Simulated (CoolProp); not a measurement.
Vapour-liquid equilibrium of R134a (1) + CF3OCH3 (HFE-143m) (2) at 40.85 °C; x and y are mole fractions of (1).

The numbers come from the multi-fluid Helmholtz-energy mixture model, Tillner-Roth 1994 and Akasaka 2012; pair parameters Bell 2016 in CoolProp.

| x | bubble pressure, mixture model (kPa) | bubble pressure, Raoult's law (kPa) | y, mixture model | y, Raoult's law |
|---|---|---|---|---|
| 0.05 | 900.8 | 898.0 | 0.058 | 0.058 |
| 0.15 | 920.3 | 912.9 | 0.170 | 0.171 |
| 0.25 | 938.4 | 927.9 | 0.277 | 0.280 |
| 0.35 | 955.2 | 942.8 | 0.380 | 0.386 |
| 0.45 | 970.9 | 957.8 | 0.480 | 0.489 |
| 0.55 | 985.5 | 972.7 | 0.577 | 0.588 |
| 0.65 | 999.1 | 987.7 | 0.673 | 0.684 |
| 0.75 | 1012 | 1003 | 0.767 | 0.778 |
| 0.85 | 1024 | 1018 | 0.861 | 0.869 |
| 0.95 | 1035 | 1032 | 0.954 | 0.957 |

The largest gap from Raoult's law is +1.4 % in bubble pressure, at x = 0.45. No azeotrope shows between x = 0.05 and 0.95.

Pair parameters are fitted to limited data, so mixtures are less certain than the pure fluids.
